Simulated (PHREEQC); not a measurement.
Part of a PHREEQC output (ion-association model, phreeqc.dat) (species under 1e-09 mol/kgw left out):

```
Initial solution 1.

-----------------------------Solution composition------------------------------

	Elements           Molality       Moles

	B                 4.800e-04   4.800e-04
	Cu(2)             1.300e-01   1.300e-01
	S(6)              1.300e-01   1.300e-01

----------------------------Description of solution----------------------------

                                       pH  =   4.186      Charge balance
                                       pe  =   4.000
    Specific Conductance (µS/cm,  55°C)  = 17505
                        Density (g/cm³)  =   1.00558
                               Volume (L)  =   1.01512
                        Activity of water  =   0.997
                 Ionic strength (mol/kgw)  =   2.528e-01
                       Mass of water (kg)  =   1.000e+00
                 Total alkalinity (eq/kg)  =  -8.794e-15
                       Temperature (°C)  =  55.00
                  Electrical balance (eq)  =   1.497e-13
 Percent error, 100*(Cat-|An|)/(Cat+|An|)  =   0.00
                               Iterations  =  10
                                  Total H  = 1.110146e+02
                                  Total O  = 5.602803e+01

----------------------------Distribution of species----------------------------

                                               Log       Log       Log    mole V
   Species          Molality    Activity  Molality  Activity     Gamma  cm³/mol

   H+              8.359e-05   6.515e-05    -4.078    -4.186    -0.108      0.00
   OH-             1.661e-09   1.120e-09    -8.780    -8.951    -0.171     -2.99
   H2O             5.551e+01   9.967e-01     1.744    -0.001     0.000     18.28
B             4.800e-04
   H3BO3           4.800e-04   5.088e-04    -3.319    -3.293     0.025     40.88
   H2BO3-          1.019e-08   7.390e-09    -7.992    -8.131    -0.140     (0)
Cu(2)         1.300e-01
   CuSO4           6.661e-02   7.061e-02    -1.176    -1.151     0.025     15.70
   Cu+2            6.302e-02   1.811e-02    -1.201    -1.742    -0.541    -26.06
   Cu2(OH)2+2      1.823e-04   5.031e-05    -3.739    -4.298    -0.559     (0)
   CuOH+           4.029e-06   2.771e-06    -5.395    -5.557    -0.163     (0)
   Cu(OH)2         8.357e-08   8.857e-08    -7.078    -7.053     0.025     (0)
S(6)          1.300e-01
   CuSO4           6.661e-02   7.061e-02    -1.176    -1.151     0.025     15.70
   SO4-2           6.310e-02   1.582e-02    -1.200    -1.801    -0.601     18.43
   HSO4-           2.851e-04   2.067e-04    -3.545    -3.685    -0.140     41.89

------------------------------Saturation indices-------------------------------

  Phase               SI** log IAP   log K(328 K,   1 atm)

  H2(g)           -16.50    -19.64   -3.14  H2
  H2O(g)           -0.81     -0.00    0.81  H2O
  O2(g)           -41.26    -44.31   -3.05  O2

**For a gas, SI = log10(fugacity). Fugacity = pressure * phi / 1 atm.
  For ideal gases, phi = 1.
```

Task: What share of the S does its main species hold, and what mean charge does dissolved S carry?

Result: CuSO4 holds 51 % of the S; over all its species the charge per S is -0.97.

This is a speciation only: nothing precipitates in the calculation. Species that the database lacks are ignored. Constants without temperature data keep their 25 °C values here. Rows of some solids may be left out of the saturation table. The pe isn't typed and stays at its default of 4, so the indices of metals, sulfur and redox gases mean little. Solids whose constants lack an enthalpy keep their 25 °C log K in the table.
